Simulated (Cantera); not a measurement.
**Ignition delay**

Mixture: 10.1 % C2H4, 18.9 % O2, 71.0 % N2, at 31.0 bar, adiabatic and at constant volume. Ignition delay is the time to a rise of 400 K.

Detailed kinetics in Cantera: GRI-Mech 3.0 (53 species, 325 reactions). GRI-Mech 3.0 was tuned for natural gas; its chemistry of ethylene as a main component is partial and can be far from experiment. The pressure lies above the range GRI-Mech 3.0 was tuned for (to about 10 atm).

```
T0 (K)  delay (ms)
------  ----------
1148          2.32
1198         0.910
1248         0.336
1298         0.122
1348        0.0461
1398        0.0188
1448       0.00829
1498       0.00402
1548       0.00222
1598       0.00141
```

```json
{
 "apparent activation energy between 1498 and 1598 K": "210 kJ/mol"
}
```
